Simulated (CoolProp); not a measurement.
The fluid at 285.15 K and 4.32 MPa (liquid) is heated at constant pressure to 413.1 K. The same conditions are run with several fluids, on thermodynamics alone (safety and materials aside).

Model: reference Helmholtz-energy equation of state of each fluid (toluene: Lemmon 2006; isopentane: Lemmon 2006; R125: Lemmon 2005; R365MFC: Lemmon 2016), in CoolProp.

### Question
Rank toluene, isopentane, R125, R365MFC by heat (kJ/kg), highest first.

### Answer
isopentane (326), toluene (239), R125 (223), R365MFC (190)

```
fluid         final phase  final density (kg/m³)
----------  -------------  ---------------------
toluene            liquid                    755
isopentane         liquid                    484
R125        supercritical                    192
R365MFC            liquid                    981
```
